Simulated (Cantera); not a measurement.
Cantera run, input and output.

```python
import numpy as np
import cantera as ct

gas = ct.Solution("gri30.yaml")
gas.TPX = 448, 1000000, {'C2H6': 1, 'O2': 5.56, 'N2': 20.9}
inlet = ct.Reservoir(gas, clone=True)
gas.equilibrate("HP")  # start burning
reactor = ct.IdealGasConstPressureReactor(gas, energy="on", clone=False)
exhaust = ct.Reservoir(gas, clone=True)
tau = [0.14, 0.056, 0.023, 0.0095, 0.0039, 0.0016, 0.00067, 0.00028, 0.00011, 4.7e-05, 1.9e-05][0]
for a, b in ((inlet, reactor), (reactor, exhaust)):
    ct.MassFlowController(a, b, mdot=lambda t: reactor.mass / tau)
net = ct.ReactorNet([reactor])
show = ['C2H6', 'O2', 'H2O2', 'H2O', 'NO']

rows = []
print(f"{'tau/s':>10s}{'T/K':>9s}" + "".join(f"{s:>11s}" for s in show))
for tau in [0.14, 0.056, 0.023, 0.0095, 0.0039, 0.0016, 0.00067, 0.00028, 0.00011, 4.7e-05, 1.9e-05]:
    net.initial_time = 0.0
    net.advance(30 * tau)
    before = gas.X
    net.advance(40 * tau)
    drift = np.max(np.abs(gas.X - before) / (gas.X + 1e-9))
    rows.append([gas.T, *gas[show].X, drift])
    print(f"{tau:10.3e}{gas.T:9.1f}" + "".join(f"{x:11.3e}" for x in gas[show].X))
```

Output:

```
     tau/s      T/K       C2H6         O2       H2O2        H2O         NO
 1.400e-01   1867.3  2.392e-07  7.355e-02  1.203e-07  1.070e-01  6.754e-05
 5.600e-02   1866.5  5.519e-07  7.359e-02  1.378e-07  1.070e-01  3.606e-05
 2.300e-02   1865.1  1.181e-06  7.363e-02  1.716e-07  1.069e-01  2.309e-05
 9.500e-03   1862.5  2.392e-06  7.372e-02  2.304e-07  1.068e-01  1.756e-05
 3.900e-03   1857.9  4.699e-06  7.388e-02  3.245e-07  1.066e-01  1.502e-05
 1.600e-03   1850.1  9.073e-06  7.422e-02  4.650e-07  1.063e-01  1.328e-05
 6.700e-04   1836.7  1.733e-05  7.487e-02  6.619e-07  1.058e-01  1.109e-05
 2.800e-04   1812.7  3.455e-05  7.622e-02  9.456e-07  1.051e-01  8.141e-06
 1.100e-04   1758.3  8.616e-05  7.975e-02  1.463e-06  1.038e-01  4.365e-06
 4.700e-05    448.0  3.642e-02  2.025e-01 -5.311e-19 -1.252e-16 -1.634e-22
 1.900e-05    448.0  3.642e-02  2.025e-01 -2.988e-21 -7.047e-19 -9.191e-25
```

Detailed kinetics in Cantera: GRI-Mech 3.0 (53 species, 325 reactions).
